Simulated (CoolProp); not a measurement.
100 sccm (0 °C, 1 atm) of nitrogen bubbles through liquid n-dodecane at 364 K and leaves saturated at a total pressure of 0.0305 MPa (ideal gas phase). Each further row changes one setting.

Computed with CoolProp (reference Helmholtz-energy equation of state, Lemmon 2004). It is a short technical equation, of lower accuracy than the large ones.

| case | vapour pressure (kPa) | mole fraction of vapour | delivery (mg/min) | delivery (sccm) | change of delivery for a bath 1 K warmer (%) |
|---|---|---|---|---|---|
| as stated | 1.30 | 0.0425 | (withheld) | (withheld) | (withheld) |
| bath temperature 369 K | (withheld) | (withheld) | (withheld) | (withheld) | 5.3 |
| total pressure 0.061 MPa | 1.30 | 0.0212 | (withheld) | 2.17 | 5.3 |

Task: What belongs in the gaps?

Result: 
- as stated, delivery (mg/min): 33.7
- as stated, delivery (sccm): 4.44
- as stated, change of delivery for a bath 1 K warmer (%): 5.4
- bath temperature 369 K, vapour pressure (kPa): 1.66
- bath temperature 369 K, mole fraction of vapour: 0.0544
- bath temperature 369 K, delivery (mg/min): 43.8
- bath temperature 369 K, delivery (sccm): 5.76
- total pressure 0.061 MPa, delivery (mg/min): 16.5
